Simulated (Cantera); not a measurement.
Mixture: C₂H₄ : O₂ : N₂ = 1 : 5.77 : 15 (molar parts), equivalence ratio 0.52, at 1.00 atm, adiabatic and at constant volume. Ignition delay is the time to a rise of 400 K.

Cantera simulation using GRI-Mech 3.0 (53 species, 325 reactions); the numbers are that mechanism's predictions, not measurements. GRI-Mech 3.0 was tuned for natural gas; its chemistry of ethylene as a main component is partial and can be far from experiment.

Task: What does this change do: pressure from 1.00 atm to 0.701 atm?

Result: 
```tsv
quantity	before	after
delay at 1273 K	0.118 ms	0.149 ms
delay at 1373 K	57.4 µs	77.4 µs
delay at 1473 K	34.7 µs	47.9 µs
delay at 1573 K	23.2 µs	32.5 µs
delay at 1673 K	16.6 µs	23.3 µs
delay at 1773 K	12.3 µs	17.4 µs
delay at 1873 K	9.43 µs	13.3 µs
apparent activation energy between 1673 and 1873 K	73 kJ/mol	73 kJ/mol
```
